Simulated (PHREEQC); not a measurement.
Predominance of Cd at 25 °C: total Cd 0.002 mol/kgw, in an inert sodium salt; pH is set by adding NaOH or an inert acid, and the ionic strength runs from 0.11 to 0.64 mol/kgw over the map. No CO2 enters from the air. The second axis is log10 of total C(4) in mol/kgw; Cd is present as Cd, under 0.21 atm of O2. Only these solids could form: Cd(OH)2, Otavite.  Each point names the form that holds most of the Cd.

The numbers come from PHREEQC with the ion-association model, wateq4f.dat.

Q: Which form predominates at each of these points? (1) pH 1, log total C(4) -5; (2) pH 10, log total C(4) -6.5; (3) pH 11.5, log total C(4) -6.5.

A: (1) Cd+2; (2) Cd(OH)2 (solid); (3) Cd(OH)2 (solid).

Phases and species missing from the database can't appear, and slow reactions may keep a real system off this map.
